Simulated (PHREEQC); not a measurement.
**Acid mine or pickling water: speciation**

Synthetic water in mg/kgw, 20 °C, pH 3.22, pe 11.7:

| constituent | mg/kgw |
|---|---|
| Na | 437 |
| K | 91.9 |
| Ca | 278 |
| Mg | 342 |
| Cl | 619 |
| S(6) as SO4 | 3010 |
| Si as SiO2 | 73.1 |
| Sr | 41.6 |
| Pb | 2.9 |
| Li | 6.05 |
| N(5) as NO3 | 4.32 |
| Al | 194 |

Na is adjusted to close the charge balance.
Valence states are taken as typed.

Equilibrium calculation in PHREEQC: ion-association model, phreeqc.dat.

Precipitation was switched off in this run.

**Question.** Predict the ionic strength.

**Answer.** ionic strength 0.0853 mol/kgw.

**Question.** In which forms is Ca present?

**Answer.** Ca+2 69 %, CaSO4 31 % of the Ca.

The solution is supersaturated, for example in Celestite, Quartz (slow to form), so a real one may precipitate; this is no full list. Complexes and solids missing from the database can't appear.
